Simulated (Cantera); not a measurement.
Input (Python, Cantera) and output of one run.

```python
import numpy as np
import cantera as ct

gas_names = [...]  # 93 gases of nasa_gas.yaml made of C, H, N, Ti
cond_names = """
    C(gr) C6H6(L) C7H8(L) C8H18(L),n-octa Ti(a) Ti(b) Ti(L) TiC(s) TiC(L) TiN(s) TiN(L)
""".split()


# ... load() reads the species with a 1 bar reference pressure and builds the phases ...
atoms = {
    'Ti(NMe2)4': {'Ti': 1, 'C': 8, 'H': 24, 'N': 4},
    'C3H8': {'C': 3, 'H': 8},
    'N2': {'N': 2},
}
top_T = {'C(gr)': 4500}  # K; cautious upper limits of use, not melting points


# ... equilibrate(T, P, feed) seeds the gas with the atoms and calls Mixture.equilibrate('TP', solver="vcs", rtol=1e-11, max_steps=5000) ...
results = []
feed = {'Ti(NMe2)4': 1, 'C3H8': 1.9, 'N2': 76}  # mol
P = 100000  # Pa
for T in [1498, 1573, 1648, 1723, 1798, 1873, 1948, 2023, 2098, 2173]:
    mix = equilibrate(T, P, feed)
    results.append((T, P, feed, dict(zip(mix.species_names, mix.species_moles))))

top = {s: max(r[3][s] / sum(r[3][g] for g in gas_names) for r in results) for s in gas_names}
cols = sorted((s for s in top if top[s] > 0.0001), key=lambda s: -top[s])[:9]
seen = [c for c in cond_names if any(r[3].get(c, 0) > 1e-12 for r in results)]
print("log10 of partial pressures in bar; condensed amounts in mol")
print(f"{'T/K':>10s}" + "".join(f"{s[:9]:>10s}" for s in cols + seen))
for T, P, feed, n in results:
    ng = sum(n[g] for g in gas_names)
    print(f"{T:10.4g}" + "".join(f"{np.log10(max(n[s] / ng * P / 1e5, 1e-99)):10.3f}" for s in cols)
          + "".join(f"{n.get(c, 0):10.4g}" for c in seen))
```

It prints:

```
log10 of partial pressures in bar; condensed amounts in mol
       T/K        N2        H2       HCN         H       HNC C2H2,acet       CH4     C(gr)    TiC(s)    TiN(s)
      1498    -0.098    -0.696    -3.379    -5.113    -5.154    -5.751    -3.978     13.65         0         1
      1573    -0.098    -0.696    -3.160    -4.739    -4.834    -5.381    -4.129     13.62         0         1
      1648    -0.098    -0.696    -2.961    -4.399    -4.544    -5.046    -4.266     13.58         0         1
      1723    -0.098    -0.697    -2.780    -4.088    -4.279    -4.740    -4.392     13.53         0         1
      1798    -0.099    -0.698    -2.614    -3.802    -4.037    -4.461    -4.507     13.45         0         1
      1873    -0.098    -0.702    -2.463    -3.541    -3.816    -4.207    -4.618     12.33         1         0
      1948    -0.099    -0.704    -2.324    -3.299    -3.611    -3.972    -4.718     12.19         1         0
      2023    -0.099    -0.706    -2.195    -3.075    -3.423    -3.755    -4.811        12         1         0
      2098    -0.100    -0.709    -2.077    -2.867    -3.248    -3.555    -4.898     11.77         1         0
      2173    -0.101    -0.714    -1.967    -2.673    -3.087    -3.370    -4.982     11.48         1         0
```

Method: chemical equilibrium by Gibbs-energy minimisation in Cantera with the NASA 1993 tables (ideal gas, pure condensed phases). The feed counts by its element totals alone. TiN, TiC: taken at fixed stoichiometry. Condensed phases not in the tables: solid solutions among these carbides, nitrides and lower oxides.
